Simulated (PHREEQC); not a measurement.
Make-up at 55 °C: 14 mmol/kgw NaH2PO4, 0.95 mmol/kgw Na2CO3 and 0.48 mmol/kgw KCl. Closed to the air; pH follows from the charge balance.

Equilibrium calculation in PHREEQC: ion-association model, phreeqc.dat.

Precipitation was switched off in this run.

Problem. Order these C species by the share of C that they hold, largest first: CO2, HCO3-, NaHCO3.

Solution. CO2 (60 %), HCO3- (39 %), NaHCO3 (0.23 %)

Problem. Order these P species by the share of P that they hold, largest first: HPO4-2, NaHPO4-, H2PO4-.

Solution. H2PO4- (89 %), HPO4-2 (11 %), NaHPO4- (0.19 %)

The pH is 6.04 and the ionic strength 0.0179 mol/kgw. Complexes and solids missing from the database can't appear. Constants without temperature data keep their 25 °C values here.
